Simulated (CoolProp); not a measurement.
A single-stage vapour-compression cycle with the fluid: evaporating at 260.15 K (dew point), condensing at 287.15 K (bubble point), superheat 10 K, subcooling 8 K, compressor efficiency 0.65, no pressure losses. The same conditions are run with several fluids, on thermodynamics alone (safety and materials aside).

The numbers come from the reference Helmholtz-energy equation of state of each fluid (n-perfluoropentane: Gao 2022; R143a: Lemmon and Jacobsen 2000; R142b: Lemmon 2006; R1234yf: Lemmon 2022; isobutane: Bücker 2006; R21: Platzer 1990) in CoolProp. The equations of Platzer and Polt are older, rougher fits.

```
fluid               cooling COP  pressure ratio  discharge temperature (K)  refrigerating effect (kJ/kg)  volumetric capacity (kJ/m³)
------------------  -----------  --------------  -------------------------  ----------------------------  ---------------------------
n-perfluoropentane         5.96            3.56                      290.7                          90.8                          185
R143a                      5.75            2.32                        ___                           182                         3070
R142b                      5.97            2.75                      315.5                           210                          837
R1234yf                     ___             ___                        ___                           156                         1670
isobutane                  5.99            2.60                        ___                           339                          876
R21                         ___            3.09                      338.6                           237                          441
```

Q: What belongs in the gaps?

A: 
- R143a, discharge temperature (K): 311.4
- R1234yf, cooling COP: 5.90
- R1234yf, pressure ratio: 2.50
- R1234yf, discharge temperature (K): 305.0
- isobutane, discharge temperature (K): 307.7
- R21, cooling COP: 5.91
